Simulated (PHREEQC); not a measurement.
Part of a PHREEQC output (ion-association model, phreeqc.dat) (species under 1e-09 mol/kgw left out):

```
Initial solution 1.

-----------------------------Solution composition------------------------------

	Elements           Molality       Moles

	F                 4.640e-02   4.640e-02
	Na                2.200e-03   2.200e-03
	Si                2.700e-03   2.700e-03

----------------------------Description of solution----------------------------

                                       pH  =   2.213      Charge balance
                                       pe  =   4.000
    Specific Conductance (µS/cm,  25°C)  = 2451
                        Density (g/cm³)  =   0.99764
                               Volume (L)  =   1.00341
                        Activity of water  =   0.999
                 Ionic strength (mol/kgw)  =   1.164e-02
                       Mass of water (kg)  =   1.000e+00
                 Total alkalinity (eq/kg)  =  -4.420e-02
                       Temperature (°C)  =  25.00
                  Electrical balance (eq)  =  -1.144e-11
 Percent error, 100*(Cat-|An|)/(Cat+|An|)  =  -0.00
                               Iterations  =  11
                                  Total H  = 1.110458e+02
                                  Total O  = 5.550622e+01

----------------------------Distribution of species----------------------------

                                               Log       Log       Log    mole V
   Species          Molality    Activity  Molality  Activity     Gamma  cm³/mol

   H+              6.744e-03   6.127e-03    -2.171    -2.213    -0.042      0.00
   H2O             5.551e+01   9.993e-01     1.744    -0.000     0.000     18.07
F             4.640e-02
   HF              2.633e-02   2.640e-02    -1.580    -1.578     0.001     12.50
   F-              3.216e-03   2.873e-03    -2.493    -2.542    -0.049     -1.24
   SiF6-2          2.700e-03   1.755e-03    -2.569    -2.756    -0.187     42.86
   HF2-            3.250e-04   2.911e-04    -3.488    -3.536    -0.048     22.13
   NaF             3.250e-06   3.259e-06    -5.488    -5.487     0.001      7.26
Na            2.200e-03
   Na+             2.197e-03   1.971e-03    -2.658    -2.705    -0.047     -1.37
   NaF             3.250e-06   3.259e-06    -5.488    -5.487     0.001      7.26
Si            2.700e-03
   SiF6-2          2.700e-03   1.755e-03    -2.569    -2.756    -0.187     42.86
   H4SiO4          1.455e-09   1.459e-09    -8.837    -8.836     0.001     52.08

------------------------------Saturation indices-------------------------------

  Phase               SI** log IAP   log K(298 K,   1 atm)

  Chalcedony       -5.28     -8.84   -3.55  SiO2
  H2(g)           -12.47    -15.58   -3.10  H2
  H2O(g)           -1.50     -0.00    1.50  H2O
  O2(g)           -58.34    -61.23   -2.89  O2
  Quartz           -4.86     -8.84   -3.98  SiO2
  SiO2(a)          -6.12     -8.84   -2.71  SiO2

**For a gas, SI = log10(fugacity). Fugacity = pressure * phi / 1 atm.
  For ideal gases, phi = 1.
```

Problem. What share of the F does its main species hold, and what mean charge does dissolved F carry?

Solution. HF holds 57 % of the F; over all its species the charge per F is -0.19.

Precipitation was switched off in this run. Species that the database lacks are ignored. SiF6-2 is the database's only silicon fluoride. Rows of some solids may be left out of the saturation table. The pe isn't typed and stays at its default of 4, so the indices of metals, sulfur and redox gases mean little. The printed conductance leaves out ions that have no diffusion coefficient in the database.
